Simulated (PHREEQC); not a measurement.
Dissolve 0.00048 mol/kgw CaSO4, 0.0079 mol/kgw Na2SO4 and 0.0053 mol/kgw NaCl at 20 °C. Closed to the air; pH follows from the charge balance.

All values are PHREEQC results (ion-association model, wateq4f.dat), not measurements.

**Question.** Give the saturation index SI = log(IAP/K) of Mirabilite (Na2SO4:10H2O), Gypsum (CaSO4:2H2O), Halite (NaCl), before anything precipitates. Which could form?

**Answer.** Mirabilite -4.54; Gypsum -1.54; Halite -5.67. All of them are undersaturated.

A positive SI says that a solid can form, not how fast.
